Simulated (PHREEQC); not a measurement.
PHREEQC input (ion-association model, phreeqc.dat):

```
SOLUTION 1
  temp 50
  units mol/kgw
  pH 7 charge
  N(5) 0.5
  Cu(2) 0.25
  Cl 0.0786
  Fe(3) 0.023
END
```

Output:

```
Initial solution 1.

-----------------------------Solution composition------------------------------

	Elements           Molality       Moles

	Cl                7.860e-02   7.860e-02
	Cu(2)             2.500e-01   2.500e-01
	Fe(3)             2.300e-02   2.300e-02
	N(5)              5.000e-01   5.000e-01

----------------------------Description of solution----------------------------

                                       pH  =   1.877      Charge balance
                                       pe  =   4.000
    Specific Conductance (µS/cm,  50°C)  = 65215
                        Density (g/cm³)  =   1.02723
                               Volume (L)  =   1.02326
                        Activity of water  =   0.986
                 Ionic strength (mol/kgw)  =   8.244e-01
                       Mass of water (kg)  =   1.000e+00
                 Total alkalinity (eq/kg)  =  -5.560e-02
                       Temperature (°C)  =  50.00
                  Electrical balance (eq)  =   2.167e-11
 Percent error, 100*(Cat-|An|)/(Cat+|An|)  =   0.00
                               Iterations  =  11
                                  Total H  = 1.110387e+02
                                  Total O  = 5.701456e+01

----------------------------Distribution of species----------------------------

                                               Log       Log       Log    mole V
   Species          Molality    Activity  Molality  Activity     Gamma  cm³/mol

   H+              1.794e-02   1.328e-02    -1.746    -1.877    -0.131      0.00
   OH-             6.993e-12   4.062e-12   -11.155   -11.391    -0.236     -1.85
   H2O             5.551e+01   9.857e-01     1.744    -0.006     0.000     18.23
Cl            7.860e-02
   Cl-             5.139e-02   3.114e-02    -1.289    -1.507    -0.218     19.18
   CuCl+           2.015e-02   1.215e-02    -1.696    -1.915    -0.220     -2.15
   FeCl+2          6.402e-03   1.079e-03    -2.194    -2.967    -0.773     (0)
   CuCl2           2.156e-04   2.607e-04    -3.666    -3.584     0.082     52.33
   FeCl2+          1.127e-04   7.222e-05    -3.948    -4.141    -0.193     (0)
   FeCl3           1.860e-07   2.249e-07    -6.730    -6.648     0.082     (0)
   CuCl3-          7.192e-08   4.335e-08    -7.143    -7.363    -0.220     (0)
   CuCl4-2         6.851e-11   1.154e-11   -10.164   -10.938    -0.773     (0)
Cu(2)         2.500e-01
   Cu+2            2.296e-01   4.685e-02    -0.639    -1.329    -0.690    -25.37
   CuCl+           2.015e-02   1.215e-02    -1.696    -1.915    -0.220     -2.15
   CuCl2           2.156e-04   2.607e-04    -3.666    -3.584     0.082     52.33
   CuCl3-          7.192e-08   4.335e-08    -7.143    -7.363    -0.220     (0)
   CuOH+           5.766e-08   3.476e-08    -7.239    -7.459    -0.220     (0)
   Cu2(OH)2+2      1.609e-08   5.222e-09    -7.793    -8.282    -0.489     (0)
   CuCl4-2         6.851e-11   1.154e-11   -10.164   -10.938    -0.773     (0)
   Cu(OH)2         4.457e-12   5.389e-12   -11.351   -11.268     0.082     (0)
   Cu(OH)3-        3.192e-23   2.409e-23   -22.496   -22.618    -0.122     (0)
   Cu(OH)4-2       1.099e-33   3.567e-34   -32.959   -33.448    -0.489     (0)
Fe(3)         2.300e-02
   Fe+3            8.255e-03   5.520e-04    -2.083    -3.258    -1.175     (0)
   FeCl+2          6.402e-03   1.079e-03    -2.194    -2.967    -0.773     (0)
   FeOH+2          6.103e-03   1.028e-03    -2.214    -2.988    -0.773     (0)
   Fe2(OH)2+4      9.890e-04   1.097e-05    -3.005    -4.960    -1.955     (0)
   FeCl2+          1.127e-04   7.222e-05    -3.948    -4.141    -0.193     (0)
   Fe(OH)2+        9.267e-05   6.060e-05    -4.033    -4.218    -0.184     (0)
   Fe3(OH)4+5      1.875e-05   1.654e-08    -4.727    -7.782    -3.055     (0)
   FeCl3           1.860e-07   2.249e-07    -6.730    -6.648     0.082     (0)
   Fe(OH)3         1.309e-09   1.583e-09    -8.883    -8.800     0.082     (0)
   Fe(OH)4-        4.140e-16   2.707e-16   -15.383   -15.567    -0.184     (0)
H(0)          1.642e-15
   H2              8.212e-16   9.929e-16   -15.086   -15.003     0.082     28.59
N(5)          5.000e-01
   NO3-            5.000e-01   2.782e-01    -0.301    -0.556    -0.255     32.04
O(0)          0.000e+00
   O2              0.000e+00   0.000e+00   -55.025   -54.942     0.082     31.92

------------------------------Saturation indices-------------------------------

  Phase               SI** log IAP   log K(323 K,   1 atm)

  Fe(OH)3(a)       -2.54      2.35    4.89  Fe(OH)3
  Goethite          4.18      2.36   -1.82  FeOOH
  H2(g)           -11.87    -15.00   -3.14  H2
  H2O(g)           -0.92     -0.01    0.92  H2O
  Hematite         10.48      4.73   -5.76  Fe2O3
  O2(g)           -51.91    -54.94   -3.03  O2

**For a gas, SI = log10(fugacity). Fugacity = pressure * phi / 1 atm.
  For ideal gases, phi = 1.
```

Precipitation was switched off in this run. The solution is supersaturated, for example in Hematite (slow to form), Goethite (slow to form), so a real one may precipitate; this is no full list. The ionic strength is past about 0.7 mol/kgw, beyond the range of this activity model, so the values are rough. Away from 25 °C the constants follow the database's enthalpies or fits; those with neither stay at their 25 °C values. Rows of some solids may be left out of the saturation table. The pe isn't typed and stays at its default of 4, so the indices of metals, sulfur and redox gases mean little. The printed conductance leaves out ions that have no diffusion coefficient in the database. Solids whose constants lack an enthalpy keep their 25 °C log K in the table.
